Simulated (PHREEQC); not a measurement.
Part of a PHREEQC output (ion-association model, phreeqc.dat) (species under 1e-09 mol/kgw left out):

```
Initial solution 1.

-----------------------------Solution composition------------------------------

	Elements           Molality       Moles

	S(6)              1.520e-01   1.520e-01
	Zn                2.200e-02   2.200e-02

----------------------------Description of solution----------------------------

                                       pH  =   0.939      Charge balance
                                       pe  =   4.000
    Specific Conductance (µS/cm,  25°C)  = 47698
                        Density (g/cm³)  =   1.00835
                               Volume (L)  =   1.00789
                        Activity of water  =   0.995
                 Ionic strength (mol/kgw)  =   2.142e-01
                       Mass of water (kg)  =   1.000e+00
                 Total alkalinity (eq/kg)  =  -2.600e-01
                       Temperature (°C)  =  25.00
                  Electrical balance (eq)  =   2.109e-13
 Percent error, 100*(Cat-|An|)/(Cat+|An|)  =   0.00
                               Iterations  =  11
                                  Total H  = 1.112724e+02
                                  Total O  = 5.611422e+01

----------------------------Distribution of species----------------------------

                                               Log       Log       Log    mole V
   Species          Molality    Activity  Molality  Activity     Gamma  cm³/mol

   H+              1.447e-01   1.150e-01    -0.840    -0.939    -0.100      0.00
   H2O             5.551e+01   9.947e-01     1.744    -0.002     0.000     18.07
S(6)          1.520e-01
   HSO4-           1.153e-01   8.578e-02    -0.938    -1.067    -0.129     40.67
   SO4-2           2.691e-02   7.673e-03    -1.570    -2.115    -0.545     16.14
   ZnSO4           6.827e-03   7.172e-03    -2.166    -2.144     0.021     21.71
   Zn(SO4)2-2      1.462e-03   4.473e-04    -2.835    -3.349    -0.514     -9.92
Zn            2.200e-02
   Zn+2            1.371e-02   3.987e-03    -1.863    -2.399    -0.536    -24.47
   ZnSO4           6.827e-03   7.172e-03    -2.166    -2.144     0.021     21.71
   Zn(SO4)2-2      1.462e-03   4.473e-04    -2.835    -3.349    -0.514     -9.92

------------------------------Saturation indices-------------------------------

  Phase               SI** log IAP   log K(298 K,   1 atm)

  H2(g)            -9.93    -13.03   -3.10  H2
  H2O(g)           -1.51     -0.00    1.50  H2O
  O2(g)           -63.43    -66.33   -2.89  O2
  Zn(OH)2(e)      -12.03     -0.53   11.50  Zn(OH)2

**For a gas, SI = log10(fugacity). Fugacity = pressure * phi / 1 atm.
  For ideal gases, phi = 1.
```

Question: What share of the Zn does its main species hold, and what mean charge does dissolved Zn carry?

Answer: Zn+2 holds 62 % of the Zn; over all its species the charge per Zn is 1.11.

Precipitation was switched off in this run. Rows of some solids may be left out of the saturation table. The pe isn't typed and stays at its default of 4, so the indices of metals, sulfur and redox gases mean little.
